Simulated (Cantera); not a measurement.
A closed system holds: 1 mol Ti(OiPr)4, a varied amount of H2O, 110 mol H2, 6.3 mol NH3, equilibrated at 975 °C and 0.0190 bar.

Method: chemical equilibrium by Gibbs-energy minimisation in Cantera with the NASA 1993 tables (ideal gas, pure condensed phases). Candidate condensed phases: C, C6H6, C7H8, C8H18, H2O, Ti, TiC, TiN, TiO, TiO2, Ti2O3, Ti3O5, Ti4O7; 139 gas species. The feed counts by its element totals alone. TiN: taken at fixed stoichiometry. Equilibrium is a limit: real reactors are often held back by kinetics, nucleation or transport.

Which condensed phases are stable at each of these points (n(H2O) (mol)): 0.11, 0.17, 0.24, 0.36, 0.53, 0.78, 1.2, 1.7, 2.5, 3.7, 5.4, 8?


```
n(H2O) (mol)      condensed phases  Ti condensed (%)
------------  --------------------  ----------------
0.11          C(graphite) + TiN(s)             100.0
0.17          C(graphite) + TiN(s)             100.0
0.24          C(graphite) + TiN(s)             100.0
0.36          C(graphite) + TiN(s)             100.0
0.53          C(graphite) + TiN(s)             100.0
0.78          C(graphite) + TiN(s)             100.0
1.2           C(graphite) + TiN(s)             100.0
1.7           C(graphite) + TiN(s)             100.0
2.5           C(graphite) + TiN(s)             100.0
3.7           C(graphite) + TiN(s)             100.0
5.4           C(graphite) + TiN(s)             100.0
8                           TiN(s)             100.0
```

From 0.11 mol H2O to 5.4 mol H2O the condensed part is C(graphite) + TiN(s). At 8 mol H2O the condensed part is TiN(s).
